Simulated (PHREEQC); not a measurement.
Part of a PHREEQC output (ion-association model, phreeqc.dat) (species under 1e-09 mol/kgw left out):

```
Initial solution 1.

-----------------------------Solution composition------------------------------

	Elements           Molality       Moles

	Cd                2.600e-01   2.600e-01
	Cl                5.203e-01   5.203e-01
	Na                3.100e-04   3.100e-04

----------------------------Description of solution----------------------------

                                       pH  =   5.218      Charge balance
                                       pe  =   4.000
    Specific Conductance (µS/cm,  25°C)  = 13962
                        Density (g/cm³)  =   1.03768
                               Volume (L)  =   1.00963
                        Activity of water  =   0.992
                 Ionic strength (mol/kgw)  =   2.423e-01
                       Mass of water (kg)  =   1.000e+00
                 Total alkalinity (eq/kg)  =   5.871e-15
                       Temperature (°C)  =  25.00
                  Electrical balance (eq)  =   1.974e-12
 Percent error, 100*(Cat-|An|)/(Cat+|An|)  =   0.00
                               Iterations  =   6
                                  Total H  = 1.110124e+02
                                  Total O  = 5.550622e+01

----------------------------Distribution of species----------------------------

                                               Log       Log       Log    mole V
   Species          Molality    Activity  Molality  Activity     Gamma  cm³/mol

   H+              7.665e-06   6.057e-06    -5.116    -5.218    -0.102      0.00
   OH-             2.398e-09   1.658e-09    -8.620    -8.780    -0.160     -3.41
   H2O             5.551e+01   9.921e-01     1.744    -0.003     0.000     18.07
Cd            2.600e-01
   CdCl+           1.572e-01   1.162e-01    -0.804    -0.935    -0.131      7.93
   CdCl2           6.599e-02   6.978e-02    -1.180    -1.156     0.024     23.14
   Cd+2            2.826e-02   8.445e-03    -1.549    -2.073    -0.525    -17.84
   CdCl3-          8.580e-03   6.343e-03    -2.067    -2.198    -0.131     69.75
   CdOHCl          7.434e-06   7.861e-06    -5.129    -5.105     0.024     (0)
   CdOH+           1.556e-07   1.151e-07    -6.808    -6.939    -0.131     (0)
   Cd2OH+3         7.210e-08   4.759e-09    -7.142    -8.323    -1.180     (0)
Cl            5.203e-01
   Cl-             2.054e-01   1.441e-01    -0.687    -0.841    -0.154     18.50
   CdCl+           1.572e-01   1.162e-01    -0.804    -0.935    -0.131      7.93
   CdCl2           6.599e-02   6.978e-02    -1.180    -1.156     0.024     23.14
   CdCl3-          8.580e-03   6.343e-03    -2.067    -2.198    -0.131     69.75
   CdOHCl          7.434e-06   7.861e-06    -5.129    -5.105     0.024     (0)
Na            3.100e-04
   Na+             3.100e-04   2.291e-04    -3.509    -3.640    -0.131     -0.88

------------------------------Saturation indices-------------------------------

  Phase               SI** log IAP   log K(298 K,   1 atm)

  Cd(OH)2          -5.29      8.36   13.65  Cd(OH)2
  H2(g)           -18.48    -21.59   -3.10  H2
  H2O(g)           -1.51     -0.00    1.50  H2O
  Halite           -6.05     -4.48    1.57  NaCl
  O2(g)           -46.32    -49.22   -2.89  O2

**For a gas, SI = log10(fugacity). Fugacity = pressure * phi / 1 atm.
  For ideal gases, phi = 1.
```

Task: What share of the Cd does its main species hold, and what mean charge does dissolved Cd carry?

Result: CdCl+ holds 60 % of the Cd; over all its species the charge per Cd is 0.79.

Precipitation was switched off in this run. Complexes and solids missing from the database can't appear. Rows of some solids may be left out of the saturation table. The pe isn't typed and stays at its default of 4, so the indices of metals, sulfur and redox gases mean little. The printed conductance leaves out ions that have no diffusion coefficient in the database.
